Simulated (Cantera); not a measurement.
What does this Cantera script print?

```python
import numpy as np
import cantera as ct

gas = ct.Solution("gri30.yaml")
gas.TPX = 1475, 1200000, {'C2H4': 1, 'O2': 7.14, 'N2': 61.4, 'H2O': 3.6}
reactor = ct.IdealGasReactor(gas, energy="on", clone=False)
net = ct.ReactorNet([reactor])
net.rtol, net.atol = 1e-08, 1e-16
show = ['C2H4', 'O2', 'H2O', 'OH', 'H2O2', 'CH2CO']
times = np.geomspace(5e-06, 0.4, 10)

steps = ct.SolutionArray(gas, extra=["t"])
rows = []
print(f"{'t/s':>10s}{'T/K':>9s}{'P/Pa':>11s}" + "".join(f"{s:>11s}" for s in show))
for t in times:
    while net.time < t:
        t_next = net.step()
        steps.append(gas.state, t=t_next)
    rows.append([np.interp(t, steps.t, y) for y in (steps.T, steps.P, *steps(*show).X.T)])
    print(f"{t:10.3e}{rows[-1][0]:9.1f}{rows[-1][1]:11.4g}" + "".join(f"{x:11.3e}" for x in rows[-1][2:]))
rate = np.gradient(steps.T, steps.t)
print("integrator steps:", len(steps.t))
if steps.T.max() > steps.T[0] + 200:
    print(f"time of steepest temperature rise: {steps.t[rate.argmax()]:.4e} s")
gas.TPX = 1475, 1200000, {'C2H4': 1, 'O2': 7.14, 'N2': 61.4, 'H2O': 3.6}
gas.equilibrate("UV")
print(f"equilibrium (UV): T = {gas.T:.1f} K  " + "  ".join(f"{s} {gas[s].X[0]:.3e}" for s in show))
```

Output:

```
       t/s      T/K       P/Pa       C2H4         O2        H2O         OH       H2O2      CH2CO
 5.000e-06   1475.0    1.2e+06  1.366e-02  9.761e-02  4.922e-02  5.356e-07  2.448e-08  2.897e-06
 1.753e-05   1919.1  1.577e+06  3.722e-10  6.309e-02  7.344e-02  2.773e-03  1.075e-06  2.140e-06
 6.145e-05   2087.3  1.699e+06  3.032e-24  5.646e-02  7.585e-02  1.179e-03  2.229e-07  8.136e-16
 2.154e-04   2092.1  1.703e+06  2.161e-25  5.636e-02  7.600e-02  9.755e-04  1.852e-07  8.649e-17
 7.553e-04   2092.1  1.703e+06  1.654e-26  5.635e-02  7.600e-02  9.752e-04  1.852e-07  1.412e-17
 2.648e-03   2092.0  1.703e+06  2.292e-29  5.633e-02  7.600e-02  9.746e-04  1.851e-07  2.516e-20
 9.283e-03   2091.6  1.702e+06  3.206e-33  5.626e-02  7.601e-02  9.725e-04  1.847e-07  1.827e-24
 3.255e-02   2090.2  1.701e+06 -1.078e-29  5.602e-02  7.601e-02  9.656e-04  1.835e-07  5.446e-25
 1.141e-01   2086.1  1.698e+06 -3.367e-31  5.534e-02  7.602e-02  9.460e-04  1.800e-07  4.651e-25
 4.000e-01   2079.7  1.692e+06  6.203e-30  5.425e-02  7.604e-02  9.150e-04  1.745e-07  3.706e-25
integrator steps: 1390
time of steepest temperature rise: 1.3428e-05 s
equilibrium (UV): T = 2077.6 K  C2H4 4.739e-34  O2 5.390e-02  H2O 7.604e-02  OH 9.052e-04  H2O2 1.727e-07  CH2CO 4.938e-25
```

Computed with Cantera and GRI-Mech 3.0 (53 species, 325 reactions). GRI-Mech 3.0 was tuned for natural gas; its chemistry of ethylene as a main component is partial and can be far from experiment. The pressure lies above the range GRI-Mech 3.0 was tuned for (to about 10 atm).
